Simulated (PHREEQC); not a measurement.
Solution (25 °C): 0.82 mol/kgw MgCl2 and 2.5 mol/kgw KCl. Closed to the air; pH follows from the charge balance.

Computed with PHREEQC (Pitzer model, pitzer.dat).

```
quantity                        before    after
-----------------------------  -------  -------
MgOH+ (mol/kgw)                6.98e-7  1.46e-6
SI of Bischofite (MgCl2:6H2O)    -4.36    -5.13
SI of Brucite (Mg(OH)2)          -5.89    -5.20
```

Question: Name the change that produced these shifts.
A) MgCl2 from 0.82 to 0.082 mol/kgw
B) diluted 2-fold with water
C) KCl left out
D) KCl from 2.5 to 0.25 mol/kgw
E) MgCl2 replaced by MgSO4 at the same molality

Answer: E, MgCl2 replaced by MgSO4 at the same molality

No solid was allowed to form. Some of these states are supersaturated (in Arcanite, for instance).
